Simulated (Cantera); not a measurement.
Cantera with NASA thermochemical tables; ideal gases at 1 bar, condensed phases pure. Values are per mole of reaction as written; species without (g) are pure solids or liquids, kept so even where they would boil at 1 bar. VN, VO: taken at fixed stoichiometry.

3 V + 3 NO(g) ⇌ 3 VN + O3(g)

```tsv
T (K)	ΔH° (kJ)	ΔS° (J/K)	ΔG° (kJ)	log10 K
1223	-766.6	-347.6	-341.5	14.59
1273	…	…	…	…
1323	-764.2	-345.7	-306.9	12.12
1373	-763.0	-344.8	-289.6	11.02
1423	-761.8	-343.9	-272.4	10.00
1473	-760.6	-343.1	-255.2	9.05
1523	-759.4	-342.3	-238.1	8.17
1573	-758.2	-341.5	-221.0	7.34
1623	…	…	…	…
```

Q: What belongs in the gaps?

A: 
- 1273, ΔH° (kJ): -765.4
- 1273, ΔS° (J/K): -346.6
- 1273, ΔG° (kJ): -324.2
- 1273, log10 K: 13.30
- 1623, ΔH° (kJ): -756.9
- 1623, ΔS° (J/K): -340.7
- 1623, ΔG° (kJ): -203.9
- 1623, log10 K: 6.56
